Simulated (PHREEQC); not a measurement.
## Nickel, zinc or cadmium bath: an equilibrium model

Solution (45 °C): 54 mmol/kgw CdCl2, 21 mmol/kgw NaOH and 2.9 mmol/kgw HCl. Closed to the air; pH follows from the charge balance.

Equilibrium calculation in PHREEQC: ion-association model, wateq4f.dat.

Task: Give the saturation index SI = log(IAP/K) of Halite (NaCl), CdOHCl (CdOHCl), before anything precipitates. Which could form?

Result: Halite -4.70; CdOHCl +2.23. Supersaturated: CdOHCl. (pH 9.16.)

Constants without temperature data keep their 25 °C values here.
